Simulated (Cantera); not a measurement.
Carbothermic reduction: Cu2O + CH4 + N2 + CO

A closed system holds: 1 mol Cu2O, a varied amount of CH4, 0.88 mol N2, 18 mol CO, at 75.0 Torr.

Cantera equilibrium calculation (NASA polynomials, part measured and part estimated; ideal gas, pure solids and liquids). Candidate condensed phases: C, C6H6, C7H8, C8H18, Cu, CuO, Cu(OH)2, Cu2O, H2O; 139 gas species. The numbers say what is thermodynamically allowed, not how fast it happens.

Problem. Map the stable condensed phases over T = 1973, 1998, 2023, 2048, 2073, 2098, 2123, 2148, 2173 K and n(CH4) in mol = 0.35, 0.51, 0.74, 1.1, 1.6, 2.3, 3.4, 4.9.

Solution. 
```
T in K \ n(CH4) in mol
         0.35 0.51 0.74  1.1  1.6  2.3  3.4  4.9
   2173     A    A    A    B    B    B    B    B
   2148     A    A    A    B    B    B    B    B
   2123     A    A    A    B    B    B    B    B
   2098     A    A    A    B    B    B    B    B
   2073     C    C    C    B    B    B    B    B
   2048     C    C    C    D    D    D    D    B
   2023     C    C    C    D    D    D    D    D
   1998     C    C    C    D    D    D    D    D
   1973     C    C    C    D    D    D    D    D
```
A: gas only; B: C; C: Cu; D: C + Cu.
